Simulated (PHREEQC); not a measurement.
PHREEQC input (ion-association model, phreeqc.dat):

```
SOLUTION 1
  temp 25
  units mol/kgw
  pH 7 charge
  S(6) 0.01475
  Ca 0.011
  Na 0.0635
  Cl 0.056
END
```

Output (species under 1e-08 mol/kgw left out):

```
Initial solution 1.

-----------------------------Solution composition------------------------------

	Elements           Molality       Moles

	Ca                1.100e-02   1.100e-02
	Cl                5.600e-02   5.600e-02
	Na                6.350e-02   6.350e-02
	S(6)              1.475e-02   1.475e-02

----------------------------Description of solution----------------------------

                                       pH  =   7.049      Charge balance
                                       pe  =   4.000
    Specific Conductance (µS/cm,  25°C)  = 8126
                        Density (g/cm³)  =   1.00131
                               Volume (L)  =   1.00399
                        Activity of water  =   0.998
                 Ionic strength (mol/kgw)  =   9.902e-02
                       Mass of water (kg)  =   1.000e+00
                 Total alkalinity (eq/kg)  =  -1.202e-16
                       Temperature (°C)  =  25.00
                  Electrical balance (eq)  =  -1.316e-11
 Percent error, 100*(Cat-|An|)/(Cat+|An|)  =  -0.00
                               Iterations  =   4
                                  Total H  = 1.110124e+02
                                  Total O  = 5.556522e+01

----------------------------Distribution of species----------------------------

                                               Log       Log       Log    mole V
   Species          Molality    Activity  Molality  Activity     Gamma  cm³/mol

   OH-             1.481e-07   1.129e-07    -6.829    -6.947    -0.118     -3.73
   H+              1.083e-07   8.942e-08    -6.965    -7.049    -0.083      0.00
   H2O             5.551e+01   9.976e-01     1.744    -0.001     0.000     18.07
Ca            1.100e-02
   Ca+2            8.584e-03   3.364e-03    -2.066    -2.473    -0.407    -17.44
   CaSO4           2.416e-03   2.472e-03    -2.617    -2.607     0.010      7.50
Cl            5.600e-02
   Cl-             5.600e-02   4.297e-02    -1.252    -1.367    -0.115     18.34
Na            6.350e-02
   Na+             6.222e-02   4.888e-02    -1.206    -1.311    -0.105     -1.09
   NaSO4-          1.283e-03   1.012e-03    -2.892    -2.995    -0.103     16.30
S(6)          1.475e-02
   SO4-2           1.105e-02   4.132e-03    -1.957    -2.384    -0.427     15.58
   CaSO4           2.416e-03   2.472e-03    -2.617    -2.607     0.010      7.50
   NaSO4-          1.283e-03   1.012e-03    -2.892    -2.995    -0.103     16.30
   HSO4-           4.595e-08   3.592e-08    -7.338    -7.445    -0.107     40.54

------------------------------Saturation indices-------------------------------

  Phase               SI** log IAP   log K(298 K,   1 atm)

  Gypsum           -0.28     -4.86   -4.58  CaSO4:2H2O
  H2(g)           -22.15    -25.25   -3.10  H2
  H2O(g)           -1.50     -0.00    1.50  H2O
  Halite           -4.25     -2.68    1.57  NaCl
  O2(g)           -39.00    -41.89   -2.89  O2

**For a gas, SI = log10(fugacity). Fugacity = pressure * phi / 1 atm.
  For ideal gases, phi = 1.
```

No solid was allowed to form. Rows of some solids may be left out of the saturation table. The pe isn't typed and stays at its default of 4, so the indices of metals, sulfur and redox gases mean little.
